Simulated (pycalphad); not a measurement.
# Freezing of Si-V alloys with rising V

CALPHAD calculation (pycalphad, COST 507 light-alloy database (1999)), 1 atm. These are 1990s assessments: newer ones move some temperatures and phases. Phase fractions are per mole of atoms.

Scheil-Gulliver runs (no diffusion in the solid, steps of 4 K) beside full equilibrium.

| alloy | liquidus (K) | Scheil, half solid (K) | Scheil, 80 % solid (K) | Scheil, invariant end (K) | liquid left at that end | equilibrium solidus (K) |
|---|---|---|---|---|---|---|
| Si-6.29V (at.%) | 1757 | at the invariant end | at the invariant end | 1675 | 0.89 | 1675 |
| Si-8.39V (at.%) | 1785 | at the invariant end | at the invariant end | 1675 | 0.82 | 1675 |
| Si-12.59V (at.%) | 1826 | at the invariant end | at the invariant end | 1675 | 0.69 | 1675 |
| Si-25.17V (at.%) | (withheld) | (withheld) | at the invariant end | 1675 | (withheld) | 1675 |

**Question.** Complete the blanks.

**Answer.** 
- Si-25.17V (at.%), liquidus (K): 1923
- Si-25.17V (at.%), Scheil, half solid (K): 1863
- Si-25.17V (at.%), liquid left at that end: 0.27
